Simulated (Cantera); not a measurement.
A perfectly stirred reactor is fed with C₂H₄ : O₂ : N₂ = 1 : 5.56 : 20.9 (molar parts), at 77000 Pa; it is adiabatic with a 350 K inlet, and is followed from long to short residence time, starting on the burning branch (τ in s: 0.26, 0.11, 0.045, 0.019, 0.0079, 0.0033, 0.0014, 0.00058, 0.00024, 0.0001, 4.3e-05, 1.8e-05).

Computed with Cantera and GRI-Mech 3.0 (53 species, 325 reactions). GRI-Mech 3.0 was tuned for natural gas; its chemistry of ethylene as a main component is partial and can be far from experiment.

Problem. What does this change do: pressure from 77000 Pa to 1000000 Pa?

Solution. 
| quantity | before | after |
|---|---|---|
| blow-out, bracketed by the residence times tried | burning at 0.240 ms, out at 0.100 ms | burning at 0.240 ms, out at 0.100 ms |
| x(C₂H₄) at τ = 0.260 s | 3.59e-6 | 1.62e-6 |
| x(O₂) at τ = 0.260 s | 0.0931 | 0.0932 |
| x(OH) at τ = 0.260 s | 0.000903 | 0.000211 |
| x(NO) at τ = 0.260 s | 2.18e-5 | 1.43e-5 |
| x(O) at τ = 0.260 s | 0.000167 | 9.00e-6 |
| x(C₂H₄) at τ = 1.40 ms | 7.50e-5 | 6.33e-5 |
| x(O₂) at τ = 1.40 ms | 0.0956 | 0.0944 |
| x(OH) at τ = 1.40 ms | 0.00322 | 0.000730 |
| x(NO) at τ = 1.40 ms | 7.00e-6 | 6.05e-6 |
| x(O) at τ = 1.40 ms | 0.00311 | 0.000142 |

Problem. What does this change do: inlet temperature 350 to 775 K?

Solution. 
```json
[
 {"quantity": "blow-out, bracketed by the residence times tried", "before": "burning at 0.240 ms, out at 0.100 ms", "after": "burning at 43.0 µs, out at 18.0 µs"},
 {"quantity": "x(C₂H₄) at τ = 0.260 s", "before": "3.59e-6", "after": "9.93e-7"},
 {"quantity": "x(O₂) at τ = 0.260 s", "before": "0.0931", "after": "0.0924"},
 {"quantity": "x(OH) at τ = 0.260 s", "before": "0.000903", "after": "0.00229"},
 {"quantity": "x(NO) at τ = 0.260 s", "before": "2.18e-5", "after": "0.000847"},
 {"quantity": "x(O) at τ = 0.260 s", "before": "0.000167", "after": "0.000482"},
 {"quantity": "x(C₂H₄) at τ = 1.40 ms", "before": "7.50e-5", "after": "3.13e-5"},
 {"quantity": "x(O₂) at τ = 1.40 ms", "before": "0.0956", "after": "0.0941"},
 {"quantity": "x(OH) at τ = 1.40 ms", "before": "0.00322", "after": "0.00643"},
 {"quantity": "x(NO) at τ = 1.40 ms", "before": "7.00e-6", "after": "4.01e-5"},
 {"quantity": "x(O) at τ = 1.40 ms", "before": "0.00311", "after": "0.00568"}
]
```

Problem. What does this change do: 1.1 parts H2O added?

Solution. 
```tsv
quantity	before	after
blow-out, bracketed by the residence times tried	burning at 0.240 ms, out at 0.100 ms	burning at 0.580 ms, out at 0.240 ms
x(C₂H₄) at τ = 0.260 s	3.59e-6	4.47e-6
x(O₂) at τ = 0.260 s	0.0931	0.0895
x(OH) at τ = 0.260 s	0.000903	0.000819
x(NO) at τ = 0.260 s	2.18e-5	9.15e-6
x(O) at τ = 0.260 s	0.000167	0.000109
x(C₂H₄) at τ = 1.40 ms	7.50e-5	9.96e-5
x(O₂) at τ = 1.40 ms	0.0956	0.0924
x(OH) at τ = 1.40 ms	0.00322	0.00302
x(NO) at τ = 1.40 ms	7.00e-6	3.84e-6
x(O) at τ = 1.40 ms	0.00311	0.00215
```
